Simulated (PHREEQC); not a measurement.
PHREEQC input (ion-association model, wateq4f.dat):

```
SOLUTION 1
  temp 20
  units mol/kgw
  pH 7 charge
  Se(6) 0.012
  S(6) 4.1e-05
  Cl 0.067
  Na 0.067
END
```

Output (species under 1e-10 mol/kgw left out):

```
Initial solution 1.

-----------------------------Solution composition------------------------------

	Elements           Molality       Moles

	Cl                6.700e-02   6.700e-02
	Na                6.700e-02   6.700e-02
	S(6)              4.100e-05   4.100e-05
	Se(6)             1.200e-02   1.200e-02

----------------------------Description of solution----------------------------

                                       pH  =   1.759      Charge balance
                                       pe  =   4.000
                        Activity of water  =   0.997
                 Ionic strength (mol/kgw)  =   9.708e-02
                       Mass of water (kg)  =   1.000e+00
                 Total alkalinity (eq/kg)  =  -2.408e-02
                       Temperature (°C)  =  20.00
                  Electrical balance (eq)  =   8.635e-15
 Percent error, 100*(Cat-|An|)/(Cat+|An|)  =   0.00
                               Iterations  =   9
                                  Total H  = 1.110365e+02
                                  Total O  = 5.555438e+01

----------------------------Distribution of species----------------------------

                                               Log       Log       Log    mole V
   Species          Molality    Activity  Molality  Activity     Gamma  cm³/mol

   H+              2.106e-02   1.743e-02    -1.677    -1.759    -0.082      0.00
   H2O             5.551e+01   9.972e-01     1.744    -0.001     0.000     18.05
Cl            6.700e-02
   Cl-             6.700e-02   5.146e-02    -1.174    -1.289    -0.115     (0)
Na            6.700e-02
   Na+             6.700e-02   5.266e-02    -1.174    -1.279    -0.105     (0)
   NaSO4-          2.694e-06   2.132e-06    -5.570    -5.671    -0.102     (0)
S(6)          4.100e-05
   SO4-2           2.201e-05   8.345e-06    -4.657    -5.079    -0.421     (0)
   HSO4-           1.630e-05   1.271e-05    -4.788    -4.896    -0.108     (0)
   NaSO4-          2.694e-06   2.132e-06    -5.570    -5.671    -0.102     (0)
Se(6)         1.200e-02
   SeO4-2          8.996e-03   3.407e-03    -2.046    -2.468    -0.422     (0)
   HSeO4-          3.004e-03   2.357e-03    -2.522    -2.628    -0.105     (0)

------------------------------Saturation indices-------------------------------

  Phase               SI** log IAP   log K(293 K,   1 atm)

  H2(g)           -11.52    -14.65   -3.13  H2
  H2O(g)           -1.64     -0.00    1.64  H2O
  Halite           -4.14     -2.57    1.57  NaCl
  Mirabilite       -6.30     -7.65   -1.35  Na2SO4:10H2O
  O2(g)           -61.88    -64.73   -2.85  O2
  Thenardite       -7.46     -7.64   -0.17  Na2SO4

**For a gas, SI = log10(fugacity). Fugacity = pressure * phi / 1 atm.
  For ideal gases, phi = 1.
```

This is a speciation only: nothing precipitates in the calculation. Rows of some solids may be left out of the saturation table. The pe isn't typed and stays at its default of 4, so the indices of metals, sulfur and redox gases mean little.
